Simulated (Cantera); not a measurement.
An adiabatic, constant-volume homogeneous reactor starts with C₂H₄ : O₂ : N₂ = 1 : 3.45 : 13 (molar parts), equivalence ratio 0.87, at 1598 K and 48000 Pa.

Detailed kinetics in Cantera: GRI-Mech 3.0 (53 species, 325 reactions). GRI-Mech 3.0 was tuned for natural gas; its chemistry of ethylene as a main component is partial and can be far from experiment.

Q: Predict: time of steepest temperature rise; temperature at 10.0 s; equilibrium temperature; x(O₂) at 10.0 s; x(NO) at 10.0 s; x(HCN) at 10.0 s.

A: 
| Item | Value |
|---|---|
| time of steepest temperature rise | 46.7 µs |
| temperature at 10.0 s | 2892 K |
| equilibrium temperature | 2892 K |
| x(O₂) at 10.0 s | 0.0399 (gas-phase equilibrium 0.0399) |
| x(NO) at 10.0 s | 0.0171 (gas-phase equilibrium 0.0171) |
| x(HCN) at 10.0 s | 1.64e-9 (gas-phase equilibrium 1.64e-9) |
